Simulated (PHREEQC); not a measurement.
Make-up at 25 °C: 42 mmol/kgw Sr(NO3)2 and 180 mmol/kgw ZnSO4. Closed to the air; pH follows from the charge balance.

Model: ion-association model, phreeqc.dat, run in PHREEQC.

```
Property                   Value
-----------------  -------------
pH                          5.48
ionic strength     0.457 mol/kgw
activity of water          0.994
density              1.033 g/cm³
```

```json
[
 {"species": "Zn+2", "molality": "0.0983", "activity": "0.0218", "log γ": "-0.654"},
 {"species": "NO3-", "molality": "0.0840", "activity": "0.0522", "log γ": "-0.207"},
 {"species": "SO4-2", "molality": "0.0595", "activity": "0.0127", "log γ": "-0.672"},
 {"species": "ZnSO4", "molality": "0.0583", "activity": "0.0648", "log γ": "0.046"},
 {"species": "Sr+2", "molality": "0.0265", "activity": "0.00696", "log γ": "-0.581"},
 {"species": "Zn(SO4)2-2", "molality": "0.0233", "activity": "0.00668", "log γ": "-0.543"},
 {"species": "SrSO4", "molality": "0.0155", "activity": "0.0172", "log γ": "0.046"},
 {"species": "ZnOH+", "molality": "9.83e-6", "activity": "7.19e-6", "log γ": "-0.136"},
 {"species": "HSO4-", "molality": "5.57e-6", "activity": "4.07e-6", "log γ": "-0.136"},
 {"species": "H+", "molality": "4.31e-6", "activity": "3.31e-6", "log γ": "-0.115"},
 {"species": "Zn(OH)2", "molality": "2.23e-8", "activity": "2.48e-8", "log γ": "0.046"},
 {"species": "OH-", "molality": "4.75e-9", "activity": "3.04e-9", "log γ": "-0.194"}
]
```

No solid was allowed to form. The solution is supersaturated, for example in Celestite, so a real one may precipitate; this is no full list. Complexes and solids missing from the database can't appear.
